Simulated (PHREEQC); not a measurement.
**Spent oxide etchant: an equilibrium model**

Make-up at 20 °C: 0.018 mol/kgw HF, 9.1e-05 mol/kgw H2SiF6, 0.039 mol/kgw H3PO4 and 0.061 mol/kgw H2SO4. Closed to the air; pH follows from the charge balance.

Equilibrium calculation in PHREEQC: ion-association model, wateq4f.dat.

Question: Give the saturation index SI = log(IAP/K) of SiO2(a) (SiO2), Quartz (SiO2), Chalcedony (SiO2), before anything precipitates. Which could form?

Answer: SiO2(a) -4.90; Quartz -3.60; Chalcedony -4.05. All of them are undersaturated. (pH 1.17.)

wateq4f.dat counts part of the HF as a dimer, H2F2, which phreeqc.dat doesn't know; its constant is uncertain. H3PO4, which wateq4f.dat lacks, is added to it with the constant of phreeqc.dat. SiF6-2 is the database's only silicon fluoride.
